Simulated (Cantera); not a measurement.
An adiabatic, constant-pressure homogeneous reactor starts with C2H4 : O2 : N2 = 1 : 2.14 : 8.06 (molar parts), equivalence ratio 1.4, at 1600 K and 9.87 atm. Integrator tolerance rtol = 1e-08.

Detailed kinetics in Cantera: GRI-Mech 3.0 (53 species, 325 reactions). GRI-Mech 3.0 was tuned for natural gas; its chemistry of ethylene as a main component is partial and can be far from experiment. Above 3000 K some thermodynamic fits are extrapolated.

### Question
What does this change do: initial temperature 1600 to 1025 K?

### Answer
```
quantity                                                            before                                      after
---------------------------------  ---------------------------------------  -----------------------------------------
time of steepest temperature rise                                  3.16 µs                                    48.3 ms
temperature at 2.00 s                                               3081 K                                     2765 K
equilibrium temperature                                             3081 K                                     2765 K
x(C2H4) at 2.00 s                    <1e-12 (gas-phase equilibrium <1e-12)      <1e-12 (gas-phase equilibrium <1e-12)
x(O2) at 2.00 s                    0.00305 (gas-phase equilibrium 0.00305)  0.000455 (gas-phase equilibrium 0.000455)
x(C2H6) at 2.00 s                    <1e-12 (gas-phase equilibrium <1e-12)      <1e-12 (gas-phase equilibrium <1e-12)
x(NO) at 2.00 s                    0.00578 (gas-phase equilibrium 0.00578)    0.00150 (gas-phase equilibrium 0.00150)
x(NO2) at 2.00 s                   1.20e-6 (gas-phase equilibrium 1.20e-6)    1.53e-7 (gas-phase equilibrium 1.53e-7)
x(HCO) at 2.00 s                   1.02e-6 (gas-phase equilibrium 1.02e-6)    4.70e-7 (gas-phase equilibrium 4.70e-7)
```

### Question
What does this change do: initial temperature 1600 to 1475 K?

### Answer
| quantity | before | after |
|---|---|---|
| time of steepest temperature rise | 3.16 µs | 6.94 µs |
| temperature at 2.00 s | 3081 K | 3021 K |
| equilibrium temperature | 3081 K | 3021 K |
| x(C2H4) at 2.00 s | <1e-12 (gas-phase equilibrium <1e-12) | <1e-12 (gas-phase equilibrium <1e-12) |
| x(O2) at 2.00 s | 0.00305 (gas-phase equilibrium 0.00305) | 0.00230 (gas-phase equilibrium 0.00230) |
| x(C2H6) at 2.00 s | <1e-12 (gas-phase equilibrium <1e-12) | <1e-12 (gas-phase equilibrium <1e-12) |
| x(NO) at 2.00 s | 0.00578 (gas-phase equilibrium 0.00578) | 0.00468 (gas-phase equilibrium 0.00468) |
| x(NO2) at 2.00 s | 1.20e-6 (gas-phase equilibrium 1.20e-6) | 8.81e-7 (gas-phase equilibrium 8.81e-7) |
| x(HCO) at 2.00 s | 1.02e-6 (gas-phase equilibrium 1.02e-6) | 8.84e-7 (gas-phase equilibrium 8.84e-7) |
